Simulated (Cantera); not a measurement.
Cantera with NASA thermochemical tables; ideal gases at 1 bar, condensed phases pure. Values are per mole of reaction as written; species without (g) are pure solids or liquids, kept so even where they would boil at 1 bar. NbO: taken at fixed stoichiometry.

NbO2(g) + Nb ⇌ 2 NbO

```
T (K)  ΔH° (kJ)  ΔS° (J/K)  ΔG° (kJ)  log10 K  condensed phases
-----  --------  ---------  --------  -------  ----------------
300      -639.3     -217.2    -574.1    99.96     Nb(s), NbO(s)
2875          …          …         …        …     Nb(l), NbO(l)
2900          …          …         …        …     Nb(l), NbO(l)
2925     -430.9     -102.1    -132.2     2.36     Nb(l), NbO(l)
2950     -430.0     -101.8    -129.7     2.30     Nb(l), NbO(l)
2975     -429.1     -101.5    -127.1     2.23     Nb(l), NbO(l)
```

What belongs in the gaps?


- 2875, ΔH° (kJ): -432.6
- 2875, ΔS° (J/K): -102.7
- 2875, ΔG° (kJ): -137.3
- 2875, log10 K: 2.50
- 2900, ΔH° (kJ): -431.7
- 2900, ΔS° (J/K): -102.4
- 2900, ΔG° (kJ): -134.8
- 2900, log10 K: 2.43
